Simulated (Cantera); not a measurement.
A perfectly stirred reactor is fed with C2H6 : O2 : N2 = 0.024 : 0.034 : 1 (molar parts), equivalence ratio 2.5, at 12.8 atm; it is held at 1623 K, and followed from long to short residence time.

Model: GRI-Mech 3.0 (53 species, 325 reactions), integrated in Cantera. The pressure lies above the range GRI-Mech 3.0 was tuned for (to about 10 atm). The temperature is held fixed by assumption; the heat of reaction is taken as removed at once.

One state of this run: x C2H6 = 0.000199; x O2 = 0.00210; x OH = 1.43e-6; x CH2 = 2.26e-7; x HCO = 3.01e-8; x NO2 = 1.04e-10. x: mole fraction; the columns are a selection and need not sum to one.

Task: Which value of τ (s) does it belong to?
A. 0.0014
B. 1.8
C. 0.084
D. 0.0040

Result: D, 0.0040
